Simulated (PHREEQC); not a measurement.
Part of a PHREEQC output (ion-association model, phreeqc.dat) (species under 1e-09 mol/kgw left out):

```
Initial solution 1.

-----------------------------Solution composition------------------------------

	Elements           Molality       Moles

	Al                3.400e-03   3.400e-03
	Cl                8.700e-02   8.700e-02
	F                 6.600e-04   6.600e-04
	K                 8.700e-02   8.700e-02
	N(-3)             3.300e-04   3.300e-04
	S(6)              5.100e-03   5.100e-03

----------------------------Description of solution----------------------------

                                       pH  =   3.585      Charge balance
                                       pe  =   4.000
    Specific Conductance (µS/cm,  20°C)  = 10192
                        Density (g/cm³)  =   1.00290
                               Volume (L)  =   1.00418
                        Activity of water  =   0.997
                 Ionic strength (mol/kgw)  =   1.023e-01
                       Mass of water (kg)  =   1.000e+00
                 Total alkalinity (eq/kg)  =  -3.300e-04
                       Temperature (°C)  =  20.00
                  Electrical balance (eq)  =   6.709e-15
 Percent error, 100*(Cat-|An|)/(Cat+|An|)  =   0.00
                               Iterations  =  11
                                  Total H  = 1.110141e+02
                                  Total O  = 5.552664e+01

----------------------------Distribution of species----------------------------

                                               Log       Log       Log    mole V
   Species          Molality    Activity  Molality  Activity     Gamma  cm³/mol

   H+              3.151e-04   2.601e-04    -3.502    -3.585    -0.083      0.00
   H2O             5.551e+01   9.969e-01     1.744    -0.001     0.000     18.05
Al            3.400e-03
   Al+3            1.498e-03   2.669e-04    -2.825    -3.574    -0.749    -40.80
   AlSO4+          1.194e-03   9.271e-04    -2.923    -3.033    -0.110     (0)
   AlF+2           6.314e-04   2.438e-04    -3.200    -3.613    -0.413     (0)
   Al(SO4)2-       4.328e-05   3.360e-05    -4.364    -4.474    -0.110     (0)
   AlOH+2          1.894e-05   7.313e-06    -4.723    -5.136    -0.413    -26.95
   AlF2+           1.422e-05   1.121e-05    -4.847    -4.950    -0.103     (0)
   Al(OH)2+        1.777e-07   1.401e-07    -6.750    -6.854    -0.103     (0)
   AlHSO4+2        5.502e-08   2.053e-08    -7.260    -7.688    -0.428     (0)
   AlF3            1.292e-08   1.323e-08    -7.889    -7.879     0.010     (0)
Cl            8.700e-02
   Cl-             8.700e-02   6.669e-02    -1.060    -1.176    -0.115     18.16
F             6.600e-04
   AlF+2           6.314e-04   2.438e-04    -3.200    -3.613    -0.413     (0)
   AlF2+           1.422e-05   1.121e-05    -4.847    -4.950    -0.103     (0)
   F-              1.237e-07   9.420e-08    -6.908    -7.026    -0.118     -1.13
   HF              3.283e-08   3.362e-08    -7.484    -7.473     0.010     12.26
   AlF3            1.292e-08   1.323e-08    -7.889    -7.879     0.010     (0)
K             8.700e-02
   K+              8.637e-02   6.600e-02    -1.064    -1.180    -0.117      9.07
   KSO4-           6.317e-04   4.980e-04    -3.199    -3.303    -0.103     34.22
N(-3)         3.300e-04
   NH4+            3.253e-04   2.422e-04    -3.488    -3.616    -0.128     18.00
   NH4SO4-         4.684e-06   3.661e-06    -5.329    -5.436    -0.107     36.58
S(6)          5.100e-03
   SO4-2           3.149e-03   1.173e-03    -2.502    -2.931    -0.429     14.84
   AlSO4+          1.194e-03   9.271e-04    -2.923    -3.033    -0.110     (0)
   KSO4-           6.317e-04   4.980e-04    -3.199    -3.303    -0.103     34.22
   Al(SO4)2-       4.328e-05   3.360e-05    -4.364    -4.474    -0.110     (0)
   HSO4-           3.413e-05   2.667e-05    -4.467    -4.574    -0.107     40.16
   NH4SO4-         4.684e-06   3.661e-06    -5.329    -5.436    -0.107     36.58
   AlHSO4+2        5.502e-08   2.053e-08    -7.260    -7.688    -0.428     (0)

------------------------------Saturation indices-------------------------------

  Phase               SI** log IAP   log K(293 K,   1 atm)

  Al(OH)3(a)       -3.95      7.18   11.13  Al(OH)3
  Alunite           4.51      3.74   -0.77  KAl3(SO4)2(OH)6
  Gibbsite         -1.22      7.18    8.40  Al(OH)3
  H2(g)           -15.21    -18.30   -3.09  H2
  H2O(g)           -1.63     -0.00    1.63  H2O
  NH3(g)          -11.33     -9.43    1.90  NH3
  O2(g)           -54.57    -57.43   -2.85  O2
  Sylvite          -3.23     -2.36    0.87  KCl

**For a gas, SI = log10(fugacity). Fugacity = pressure * phi / 1 atm.
  For ideal gases, phi = 1.
```

**Question.** What share of the N does its main species hold, and what mean charge does dissolved N carry?

**Answer.** NH4+ holds 99 % of the N; over all its species the charge per N is 0.97.

No solid was allowed to form. Complexes and solids missing from the database can't appear. Fluoro complexes past AlF4- and FeF3 are missing from the database. Rows of some solids may be left out of the saturation table. The pe isn't typed and stays at its default of 4, so the indices of metals, sulfur and redox gases mean little.
